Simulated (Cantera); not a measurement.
# Carbothermic reduction: PbO + CH4 + N2 + CO

Input: 1 mol PbO, 0.48 mol CH4, 3.4 mol N2, 3.4 mol CO, held at 0.0200 bar.

Method: chemical equilibrium by Gibbs-energy minimisation in Cantera with the NASA 1993 tables (ideal gas, pure condensed phases). Candidate condensed phases: C, C6H6, C7H8, C8H18, H2O, Pb, PbO, PbO2, Pb3O4; 139 gas species. The numbers say what is thermodynamically allowed, not how fast it happens.

```
T (K)   x CO   x N2   x Pb    x H2       x H   x CO2   x H2O
-----  -----  -----  -----  ------  --------  ------  ------
1348   0.381  0.368  0.108  0.0866   4.81e-6  0.0390  0.0173
1498   0.384  0.368  0.108  0.0836   3.51e-5  0.0360  0.0202
1648   0.386  0.368  0.108  0.0812  0.000179  0.0336  0.0226
1798   0.388  0.368  0.108  0.0790  0.000700  0.0316  0.0245
1948   0.389  0.368  0.108  0.0767   0.00221  0.0300  0.0260
2098   0.390  0.367  0.108  0.0737   0.00591  0.0287  0.0268
2248   0.389  0.365  0.107  0.0692    0.0137  0.0277  0.0267
2398   0.387  0.362  0.106  0.0622    0.0278  0.0265  0.0251
2548   0.383  0.356  0.104  0.0526    0.0501  0.0240  0.0209
```
x: gas mole fraction; nothing condenses.

From 1348 K to 2548 K nothing is condensed. The main Pb-bearing gas is Pb throughout.
